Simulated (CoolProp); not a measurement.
The fluid at 312 K and 0.147 MPa (gas) is heated at constant pressure to 413.1 K. The same conditions are run with several fluids, on thermodynamics alone (safety and materials aside).

Model: reference Helmholtz-energy equation of state of each fluid (CHF3 (R23): Penoncello 2003; trans-2-butene: Lemmon 2005; propyne: Polt 1992; chloromethane (R40): Thol 2014; CH2F2 (R32): Tillner-Roth 1997), in CoolProp. The equations of Platzer and Polt are older, rougher fits.

Question: Rank CHF3 (R23), trans-2-butene, propyne, chloromethane (R40), CH2F2 (R32) by heat (kJ/kg), highest first.

Answer: trans-2-butene (185), propyne (175), CH2F2 (R32) (95.1), chloromethane (R40) (93.0), CHF3 (R23) (83.5)

```tsv
fluid	final density (kg/m³)
CHF3 (R23)	3.01
trans-2-butene	2.44
propyne	1.73
chloromethane (R40)	2.18
CH2F2 (R32)	2.24
```
